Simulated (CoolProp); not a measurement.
A single-stage vapour-compression cycle with the fluid: evaporating at 316.15 K (dew point), condensing at 352.15 K (bubble point), superheat 5 K, subcooling 2 K, compressor efficiency 0.6, no pressure losses. The same conditions are run with several fluids, on thermodynamics alone (safety and materials aside).

Computed with CoolProp (reference Helmholtz-energy equation of state of each fluid (R1234ze(E): Thol 2016; 1-butene: Lemmon 2005; cyclopentane: Gedanitz 2015; c-C4F8 (RC318): Platzer 1990; isopentane: Lemmon 2006; chloromethane (R40): Thol 2014)). The equations of Platzer and Polt are older, rougher fits.

Task: Rank R1234ze(E), 1-butene, cyclopentane, c-C4F8 (RC318), isopentane, chloromethane (R40) by cooling COP, highest first.

Result: cyclopentane (4.76), isopentane (4.47), chloromethane (R40) (4.44), 1-butene (4.37), R1234ze(E) (3.91), c-C4F8 (RC318) (3.66)

```
fluid                pressure ratio  discharge temperature (K)  refrigerating effect (kJ/kg)  volumetric capacity (kJ/m³)
-------------------  --------------  -------------------------  ----------------------------  ---------------------------
R1234ze(E)                     2.36                      363.9                           105                         4490
1-butene                       2.36                      365.5                           262                         3090
cyclopentane                   2.99                      372.9                           333                          739
c-C4F8 (RC318)                 2.45                      352.1                          58.5                         2730
isopentane                     2.68                      357.0                           256                         1220
chloromethane (R40)            2.28                      402.3                           297                         6150
```

The compression ends wet for: c-C4F8 (RC318).
